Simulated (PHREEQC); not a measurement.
PHREEQC input (ion-association model, wateq4f.dat):

```
SOLUTION 1
  temp 25
  units mol/kgw
  pH 7 charge
  S(6) 0.047
  Ni 0.022
END
```

Output:

```
Initial solution 1.

-----------------------------Solution composition------------------------------

	Elements           Molality       Moles

	Ni                2.200e-02   2.200e-02
	S(6)              4.700e-02   4.700e-02

----------------------------Description of solution----------------------------

                                       pH  =   1.620      Charge balance
                                       pe  =   4.000
                        Activity of water  =   0.998
                 Ionic strength (mol/kgw)  =   9.080e-02
                       Mass of water (kg)  =   1.000e+00
                 Total alkalinity (eq/kg)  =  -5.000e-02
                       Temperature (°C)  =  25.00
                  Electrical balance (eq)  =   2.744e-11
 Percent error, 100*(Cat-|An|)/(Cat+|An|)  =   0.00
                               Iterations  =   8
                                  Total H  = 1.110624e+02
                                  Total O  = 5.569422e+01

----------------------------Distribution of species----------------------------

                                               Log       Log       Log    mole V
   Species          Molality    Activity  Molality  Activity     Gamma  cm³/mol

   H+              2.892e-02   2.398e-02    -1.539    -1.620    -0.081      0.00
   OH-             5.421e-13   4.168e-13   -12.266   -12.380    -0.114     (0)
   H2O             5.551e+01   9.985e-01     1.744    -0.001     0.000     18.07
H(0)          7.974e-15
   H2              3.987e-15   4.071e-15   -14.399   -14.390     0.009     (0)
Ni            2.200e-02
   Ni+2            1.449e-02   5.550e-03    -1.839    -2.256    -0.417     (0)
   NiSO4           7.502e-03   7.660e-03    -2.125    -2.116     0.009     (0)
   Ni(SO4)2-2      7.604e-06   2.912e-06    -5.119    -5.536    -0.417     (0)
   NiOH+           4.054e-11   3.190e-11   -10.392   -10.496    -0.104     (0)
   Ni(OH)2         9.421e-19   9.620e-19   -18.026   -18.017     0.009     (0)
   Ni(OH)3-        5.092e-28   4.005e-28   -27.293   -27.397    -0.104     (0)
O(0)          0.000e+00
   O2              0.000e+00   0.000e+00   -63.610   -63.601     0.009     (0)
S(6)          4.700e-02
   HSO4-           2.108e-02   1.650e-02    -1.676    -1.782    -0.106     (0)
   SO4-2           1.840e-02   7.079e-03    -1.735    -2.150    -0.415     (0)
   NiSO4           7.502e-03   7.660e-03    -2.125    -2.116     0.009     (0)
   Ni(SO4)2-2      7.604e-06   2.912e-06    -5.119    -5.536    -0.417     (0)

------------------------------Saturation indices-------------------------------

  Phase               SI** log IAP   log K(298 K,   1 atm)

  Bunsenite       -11.47      0.98   12.45  NiO
  H2(g)           -11.24    -14.39   -3.15  H2
  H2O(g)           -1.51     -0.00    1.51  H2O
  Morenosite       -2.05     -4.41   -2.36  NiSO4:7H2O
  Ni(OH)2          -9.82      0.98   10.80  Ni(OH)2
  Ni4(OH)6SO4     -33.46     -1.46   32.00  Ni4(OH)6SO4
  O2(g)           -60.71    -63.60   -2.89  O2
  Retgersite       -2.37     -4.41   -2.04  NiSO4:6H2O

**For a gas, SI = log10(fugacity). Fugacity = pressure * phi / 1 atm.
  For ideal gases, phi = 1.
```

This is a speciation only: nothing precipitates in the calculation. Complexes and solids missing from the database can't appear. Rows of some solids may be left out of the saturation table. The pe isn't typed and stays at its default of 4, so the indices of metals, sulfur and redox gases mean little.
